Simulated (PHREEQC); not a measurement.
PHREEQC input (ion-association model, phreeqc.dat):

```
SOLUTION 1
  temp 25
  units mmol/kgw
  pH 7 charge
  S(6) 2.2
  Ca 2.2
  F 0.12
  Na 12.12
  Cl 12
END
```

Output:

```
Initial solution 1.

-----------------------------Solution composition------------------------------

	Elements           Molality       Moles

	Ca                2.200e-03   2.200e-03
	Cl                1.200e-02   1.200e-02
	F                 1.200e-04   1.200e-04
	Na                1.212e-02   1.212e-02
	S(6)              2.200e-03   2.200e-03

----------------------------Description of solution----------------------------

                                       pH  =   7.036      Charge balance
                                       pe  =   4.000
    Specific Conductance (µS/cm,  25°C)  = 1833
                        Density (g/cm³)  =   0.99785
                               Volume (L)  =   1.00316
                        Activity of water  =   1.000
                 Ionic strength (mol/kgw)  =   1.987e-02
                       Mass of water (kg)  =   1.000e+00
                 Total alkalinity (eq/kg)  =  -3.756e-17
                       Temperature (°C)  =  25.00
                  Electrical balance (eq)  =  -1.070e-12
 Percent error, 100*(Cat-|An|)/(Cat+|An|)  =  -0.00
                               Iterations  =   3
                                  Total H  = 1.110124e+02
                                  Total O  = 5.551502e+01

----------------------------Distribution of species----------------------------

                                               Log       Log       Log    mole V
   Species          Molality    Activity  Molality  Activity     Gamma  cm³/mol

   OH-             1.268e-07   1.100e-07    -6.897    -6.959    -0.062     -3.98
   H+              1.034e-07   9.200e-08    -6.985    -7.036    -0.051      0.00
   H2O             5.551e+01   9.995e-01     1.744    -0.000     0.000     18.07
Ca            2.200e-03
   Ca+2            1.972e-03   1.160e-03    -2.705    -2.935    -0.230    -17.82
   CaSO4           2.281e-04   2.292e-04    -3.642    -3.640     0.002      7.50
   CaOH+           2.402e-09   2.092e-09    -8.619    -8.679    -0.060     (0)
   CaHSO4+         1.591e-10   1.386e-10    -9.798    -9.858    -0.060     (0)
Cl            1.200e-02
   Cl-             1.200e-02   1.042e-02    -1.921    -1.982    -0.061     18.18
F             1.200e-04
   F-              1.194e-04   1.035e-04    -3.923    -3.985    -0.062     -1.21
   NaF             6.241e-07   6.269e-07    -6.205    -6.203     0.002      7.26
   HF              1.422e-08   1.428e-08    -7.847    -7.845     0.002     12.50
   HF2-            6.513e-12   5.673e-12   -11.186   -11.246    -0.060     22.16
H(0)          1.193e-25
   H2              5.965e-26   5.993e-26   -25.224   -25.222     0.002     28.61
Na            1.212e-02
   Na+             1.205e-02   1.053e-02    -1.919    -1.978    -0.059     -1.32
   NaSO4-          6.688e-05   5.859e-05    -4.175    -4.232    -0.058     14.69
   NaF             6.241e-07   6.269e-07    -6.205    -6.203     0.002      7.26
   NaOH            1.152e-19   1.157e-19   -18.939   -18.937     0.002     (0)
O(0)          0.000e+00
   O2              0.000e+00   0.000e+00   -41.938   -41.936     0.002     30.40
S(6)          2.200e-03
   SO4-2           1.905e-03   1.111e-03    -2.720    -2.954    -0.234     14.93
   CaSO4           2.281e-04   2.292e-04    -3.642    -3.640     0.002      7.50
   NaSO4-          6.688e-05   5.859e-05    -4.175    -4.232    -0.058     14.69
   HSO4-           1.141e-08   9.935e-09    -7.943    -8.003    -0.060     40.38
   CaHSO4+         1.591e-10   1.386e-10    -9.798    -9.858    -0.060     (0)

------------------------------Saturation indices-------------------------------

  Phase               SI** log IAP   log K(298 K,   1 atm)

  Fluorite         -0.31    -10.91  -10.60  CaF2
  Gypsum           -1.31     -5.89   -4.58  CaSO4:2H2O
  H2(g)           -22.12    -25.22   -3.10  H2
  H2O(g)           -1.50     -0.00    1.50  H2O
  Halite           -5.53     -3.96    1.57  NaCl
  O2(g)           -39.04    -41.94   -2.89  O2

**For a gas, SI = log10(fugacity). Fugacity = pressure * phi / 1 atm.
  For ideal gases, phi = 1.
```

Precipitation was switched off in this run. Rows of some solids may be left out of the saturation table. The pe isn't typed and stays at its default of 4, so the indices of metals, sulfur and redox gases mean little.
